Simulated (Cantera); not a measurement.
A Cantera script and its output.

```python
import numpy as np
import cantera as ct

gas = ct.Solution("gri30.yaml")
gas.TPX = 1273, 190000, {'C2H4': 0.0051, 'O2': 0.013, 'N2': 0.22}
reactor = ct.IdealGasConstPressureReactor(gas, energy="off", clone=False)
net = ct.ReactorNet([reactor])
net.rtol, net.atol = 1e-08, 1e-18
show = ['C2H4', 'O2', 'N2O', 'H2O2', 'HCN', 'C2H6']
times = np.geomspace(2e-05, 2, 10)

steps = ct.SolutionArray(gas, extra=["t"])
rows = []
print(f"{'t/s':>10s}{'T/K':>9s}{'P/Pa':>11s}" + "".join(f"{s:>11s}" for s in show))
for t in times:
    while net.time < t:
        t_next = net.step()
        steps.append(gas.state, t=t_next)
    rows.append([np.interp(t, steps.t, y) for y in (steps.T, steps.P, *steps(*show).X.T)])
    print(f"{t:10.3e}{rows[-1][0]:9.1f}{rows[-1][1]:11.4g}" + "".join(f"{x:11.3e}" for x in rows[-1][2:]))
rate = np.gradient(steps.T, steps.t)
print("integrator steps:", len(steps.t))
if steps.T.max() > steps.T[0] + 200:
    print(f"time of steepest temperature rise: {steps.t[rate.argmax()]:.4e} s")
gas.TPX = 1273, 190000, {'C2H4': 0.0051, 'O2': 0.013, 'N2': 0.22}
gas.equilibrate("TP")
print(f"equilibrium (TP): T = {gas.T:.1f} K  " + "  ".join(f"{s} {gas[s].X[0]:.3e}" for s in show))
```

Output:

```
       t/s      T/K       P/Pa       C2H4         O2        N2O       H2O2        HCN       C2H6
 2.000e-05   1273.0    1.9e+05  2.142e-02  5.460e-02  2.645e-15  2.080e-17  3.510e-21  1.421e-17
 7.188e-05   1273.0    1.9e+05  2.142e-02  5.460e-02  8.710e-14  1.427e-12  7.654e-19  8.133e-13
 2.583e-04   1273.0    1.9e+05  6.703e-03  3.236e-02  6.902e-09  3.213e-05  2.233e-08  1.093e-04
 9.283e-04   1273.0    1.9e+05  1.706e-07  8.322e-03  7.217e-08  6.300e-07  1.111e-07  1.348e-08
 3.336e-03   1273.0    1.9e+05  1.361e-17  5.674e-06  3.535e-09  1.212e-08  1.568e-08  5.183e-19
 1.199e-02   1273.0    1.9e+05  2.293e-17  1.256e-07  9.499e-10  6.765e-10  1.520e-08  4.869e-19
 4.309e-02   1273.0    1.9e+05  3.076e-17  6.979e-09  2.398e-09  4.507e-11  1.502e-08  3.144e-19
 1.549e-01   1273.0    1.9e+05  3.436e-17  4.519e-10  5.374e-09  2.790e-12  1.490e-08  1.435e-19
 5.565e-01   1273.0    1.9e+05  3.477e-17  3.121e-11  4.859e-09  2.029e-13  1.482e-08  6.368e-20
 2.000e+00   1273.0    1.9e+05  3.402e-17  2.731e-12  1.416e-09  2.589e-14  1.475e-08  3.690e-20
integrator steps: 3075
equilibrium (TP): T = 1273.0 K  C2H4 5.532e-19  O2 3.052e-14  N2O 1.364e-14  H2O2 3.712e-16  HCN 1.134e-09  C2H6 5.404e-22
```

Model: GRI-Mech 3.0 (53 species, 325 reactions), integrated in Cantera. GRI-Mech 3.0 was tuned for natural gas; its chemistry of ethylene as a main component is partial and can be far from experiment. The temperature is held fixed by assumption; the heat of reaction is taken as removed at once.
